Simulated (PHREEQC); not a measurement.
PHREEQC input (ion-association model, phreeqc.dat):

```
SOLUTION 1
  temp 25
  units mmol/kgw
  pH 7 charge
  F 19
  P 1.7
  K 3.4
  C(4) 1 CO2(g) -3.4
END
```

Output (species under 1e-10 mol/kgw left out):

```
Initial solution 1.

-----------------------------Solution composition------------------------------

	Elements           Molality       Moles

	C(4)              1.353e-05   1.353e-05  Equilibrium with CO2(g)
	F                 1.900e-02   1.900e-02
	K                 3.400e-03   3.400e-03
	P                 1.700e-03   1.700e-03

----------------------------Description of solution----------------------------

                                       pH  =   2.631      Charge balance
                                       pe  =   4.000
    Specific Conductance (µS/cm,  25°C)  = 1334
                        Density (g/cm³)  =   0.99745
                               Volume (L)  =   1.00324
                        Activity of water  =   1.000
                 Ionic strength (mol/kgw)  =   5.916e-03
                       Mass of water (kg)  =   1.000e+00
                 Total alkalinity (eq/kg)  =  -1.730e-02
                       Total CO2 (mol/kg)  =   1.353e-05
                       Temperature (°C)  =  25.00
                  Electrical balance (eq)  =  -8.721e-14
 Percent error, 100*(Cat-|An|)/(Cat+|An|)  =  -0.00
                               Iterations  =   9
                                  Total H  = 1.110331e+02
                                  Total O  = 5.551304e+01

----------------------------Distribution of species----------------------------

                                               Log       Log       Log    mole V
   Species          Molality    Activity  Molality  Activity     Gamma  cm³/mol

   H+              2.516e-03   2.337e-03    -2.599    -2.631    -0.032      0.00
   H2O             5.551e+01   9.996e-01     1.744    -0.000     0.000     18.07
C(4)          1.353e-05
   CO2             1.353e-05   1.355e-05    -4.869    -4.868     0.001     34.43
   HCO3-           2.790e-09   2.576e-09    -8.554    -8.589    -0.035     24.74
F             1.900e-02
   HF              1.414e-02   1.416e-02    -1.850    -1.849     0.001     12.50
   F-              4.387e-03   4.038e-03    -2.358    -2.394    -0.036     -1.27
   HF2-            2.380e-04   2.193e-04    -3.623    -3.659    -0.036     22.10
K             3.400e-03
   K+              3.400e-03   3.130e-03    -2.469    -2.504    -0.036      9.05
   KHPO4-          2.092e-10   1.932e-10    -9.680    -9.714    -0.035     38.16
P             1.700e-03
   H2PO4-          1.290e-03   1.192e-03    -2.889    -2.924    -0.035     33.26
   H3PO4           4.096e-04   4.101e-04    -3.388    -3.387     0.001     47.41
   HPO4-2          4.363e-08   3.166e-08    -7.360    -7.500    -0.139      6.88
   KHPO4-          2.092e-10   1.932e-10    -9.680    -9.714    -0.035     38.16

------------------------------Saturation indices-------------------------------

  Phase               SI** log IAP   log K(298 K,   1 atm)

  CO2(g)           -3.40     -4.87   -1.47  CO2	 Pressure   0.0 atm, phi 1.000
  H2(g)           -13.31    -16.41   -3.10  H2
  H2O(g)           -1.50     -0.00    1.50  H2O
  O2(g)           -56.66    -59.56   -2.89  O2

**For a gas, SI = log10(fugacity). Fugacity = pressure * phi / 1 atm.
  For ideal gases, phi = 1.
```

No solid was allowed to form. Rows of some solids may be left out of the saturation table. The pe isn't typed and stays at its default of 4, so the indices of metals, sulfur and redox gases mean little. The printed conductance leaves out ions that have no diffusion coefficient in the database.
